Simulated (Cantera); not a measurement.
Charge: 1 mol SrF₂, 14 mol H₂, held at 0.00600 Torr.

Method: chemical equilibrium by Gibbs-energy minimisation in Cantera with the NASA 1993 tables (ideal gas, pure condensed phases). Candidate condensed phases: Sr, SrF₂; 14 gas species. Rates play no part. All values below are at 1502 °C.

Base state: H₂ 0.776, H 0.0901, HF 0.0726, SrF 0.0303, Sr 0.0212, SrF₂ 0.00978 (mole fractions); condensed: gas only.

Problem. What changes in the equilibrium state with this change: pressure from 0.00600 Torr to 0.488 Torr?

Solution. 
```tsv
species	before	after
H₂	0.776	0.889
HF	0.0726	0.0352
SrF₂	0.00978	0.0345
H	0.0901	0.0107
Sr	0.0212	0.00450
SrF	0.0303	0.0262
```
